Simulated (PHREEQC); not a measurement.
**Buffer: speciation**

A solution holds 0.015 mol KHCO3, 0.00066 mol Na2HPO4 and 0.047 mol NaCl per kg of water, at 25 °C. Closed to the air; pH follows from the charge balance.

Model: ion-association model, phreeqc.dat, run in PHREEQC.

No solid was allowed to form.

**Question.** What pH, specific conductance does the model give?

**Answer.** pH 8.12; specific conductance 6690 µS/cm.

**Question.** In which forms is C present?

**Answer.** HCO3- 95 %, NaHCO3 1.7 %, CO2 1.3 %, CO3-2 1.1 % of the C.
